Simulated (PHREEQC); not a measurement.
# Reverse-osmosis reject (model solution)

A made-up water analysis in mg/kgw, 25 °C, pH 6.52, pe 9.6:

| constituent | mg/kgw |
|---|---|
| Na | 1730 |
| K | 251 |
| Ca | 76.1 |
| Mg | 121 |
| Cl | 2120 |
| S(6) as SO4 | 1600 |
| Alkalinity as HCO3 | 20.8 |
| Sr | 45.6 |
| B | 0.151 |

Valence states are taken as typed.

Model: ion-association model, phreeqc.dat, run in PHREEQC.

```json
{
  "ionic_strength": "0.107 mol/kgw",
  "specific_conductance": "9070 µS/cm",
  "density": "1.002 g/cm³",
  "charge_balance_error": "1.7 %"
}
```

| species | molality | activity | log γ |
|---|---|---|---|
| Na+ | 0.0735 | 0.0575 | -0.107 |
| Cl- | 0.0598 | 0.0456 | -0.118 |
| SO4-2 | 0.0127 | 0.00463 | -0.438 |
| K+ | 0.00622 | 0.00473 | -0.120 |
| Mg+2 | 0.00349 | 0.00140 | -0.398 |
| NaSO4- | 0.00170 | 0.00133 | -0.106 |
| MgSO4 | 0.00148 | 0.00152 | 0.011 |
| Ca+2 | 0.00145 | 0.000556 | -0.416 |
| CaSO4 | 0.000447 | 0.000458 | 0.011 |
| Sr+2 | 0.000388 | 0.000150 | -0.413 |
| HCO3- | 0.000324 | 0.000254 | -0.106 |
| KSO4- | 0.000196 | 0.000154 | -0.106 |
| CO2 | 0.000169 | 0.000173 | 0.011 |
| SrSO4 | 0.000132 | 0.000135 | 0.011 |
| H3BO3 | 1.39e-5 | 1.43e-5 | 0.011 |

This is a speciation only: nothing precipitates in the calculation. The solution is supersaturated, for example in Celestite, so a real one may precipitate; this is no full list. Species that the database lacks are ignored.
